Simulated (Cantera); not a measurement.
A perfectly stirred reactor is fed with C₂H₆ : O₂ : N₂ = 0.0067 : 0.0029 : 1 (molar parts), at 101000 Pa; it is held at 1275 K, and followed from long to short residence time.

Computed with Cantera and GRI-Mech 3.0 (53 species, 325 reactions). GRI-Mech 3.0 stops at C3 and has no aromatics, soot or wall deposition, so with more carbon than oxygen in the feed, carbon stays in small species such as C2H2 where larger ones or solid carbon would form.

x: mole fraction; the columns are a selection and need not sum to one.

```csv
τ (s),x C₂H₆,x O₂,x CH₂CO,x N₂O,x OH
0.77,8.50e-5,0.000233,2.35e-5,5.39e-10,1.15e-8
0.40,0.000126,0.000314,3.11e-5,6.64e-10,1.84e-8
0.21,0.000188,0.000419,4.08e-5,7.99e-10,2.97e-8
0.11,…,…,…,9.35e-10,…
0.056,…,…,…,1.05e-9,…
0.029,0.000723,0.00102,8.85e-5,1.10e-9,1.27e-7
0.015,0.00117,0.00138,0.000106,1.05e-9,1.90e-7
0.0077,0.00192,0.00185,0.000109,8.56e-10,2.50e-7
0.0040,0.00307,0.00232,8.02e-5,5.61e-10,2.62e-7
0.0021,0.00443,0.00264,3.47e-5,2.96e-10,2.15e-7
```

**Question.** Fill in the missing entries.

**Answer.** 
- 0.11, x C₂H₆: 0.000287
- 0.11, x O₂: 0.000560
- 0.11, x CH₂CO: 5.32e-5
- 0.11, x OH: 4.82e-8
- 0.056, x C₂H₆: 0.000454
- 0.056, x O₂: 0.000758
- 0.056, x CH₂CO: 6.97e-5
- 0.056, x OH: 7.95e-8
